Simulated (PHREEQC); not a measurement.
Model water analysis in mg/kgw, 85 °C, pH 6.29, pe 11.4:

```
constituent         mg/kgw
------------------  ------
Na                     113
K                     2.45
Ca                    71.2
Mg                    11.8
Cl                    75.8
S(6) as SO4            205
Alkalinity as HCO3     258
Ba                     2.3
```

Valence states are taken as typed.

Model: ion-association model, phreeqc.dat, run in PHREEQC.

Precipitation was switched off in this run.

Question: What ionic strength, specific conductance, activity of water does the model give?

Answer: ionic strength 0.0126 mol/kgw; specific conductance 2540 µS/cm; activity of water 0.810.

Question: In which forms is Ba present?

Answer: Ba+2 68 %, BaSO4 21 %, BaHCO3+ 11 % of the Ba.

Saturation is exceeded, for instance for Barite; the values hold only as long as no solid forms. Species that the database lacks are ignored. Away from 25 °C the constants follow the database's enthalpies or fits; those with neither stay at their 25 °C values.
